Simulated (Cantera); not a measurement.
An adiabatic, constant-volume homogeneous reactor starts with CH₄ : O₂ : N₂ = 1 : 4.44 : 16.7 (molar parts), equivalence ratio 0.45, at 1425 K and 1.10 bar. Integrator tolerance rtol = 1e-08.

Model: GRI-Mech 3.0 (53 species, 325 reactions), integrated in Cantera.

```
quantity                                                            before                                    after
---------------------------------  ---------------------------------------  ---------------------------------------
time of steepest temperature rise                                  1.68 ms                                  3.52 ms
temperature at 0.100 s                                              2474 K                                   2543 K
equilibrium temperature                                             2474 K                                   2543 K
x(CH₄) at 0.100 s                    <1e-12 (gas-phase equilibrium <1e-12)    <1e-12 (gas-phase equilibrium <1e-12)
x(O₂) at 0.100 s                       0.101 (gas-phase equilibrium 0.101)    0.0235 (gas-phase equilibrium 0.0235)
x(H₂O₂) at 0.100 s                 2.47e-7 (gas-phase equilibrium 2.47e-7)  1.51e-7 (gas-phase equilibrium 1.51e-7)
x(CH₂CO) at 0.100 s                  <1e-12 (gas-phase equilibrium <1e-12)    <1e-12 (gas-phase equilibrium <1e-12)
x(NO) at 0.100 s                     0.0148 (gas-phase equilibrium 0.0148)  0.00846 (gas-phase equilibrium 0.00846)
```

Problem. What was changed between the two runs?
(A) pressure from 1.10 bar to 0.330 bar
(B) pressure from 1.10 bar to 0.550 bar
(C) O2 4.44 to 2.5 parts
(D) CH4 1 to 2.5 parts

Solution. C, O2 4.44 to 2.5 parts
